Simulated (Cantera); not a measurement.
Feed: 1 mol Si, 2.2 mol Br2, 2.3 mol H2, held at 35.0 mbar.

Equilibrium computed with Cantera from the NASA thermochemical tables; the gas is ideal and each condensed phase is pure. Candidate condensed phases: Br2, Si; 19 gas species. The tables' values for SiBr3 are old estimates; treat these amounts as uncertain. The numbers say what is thermodynamically allowed, not how fast it happens.

Q: At 750 °C, list the 4 most abundant gas species with their mole fractions, and the condensed phases.

A: H2 0.589, SiBr4 0.275, HBr 0.126, SiHBr3 0.00636. Condensed: gas only.
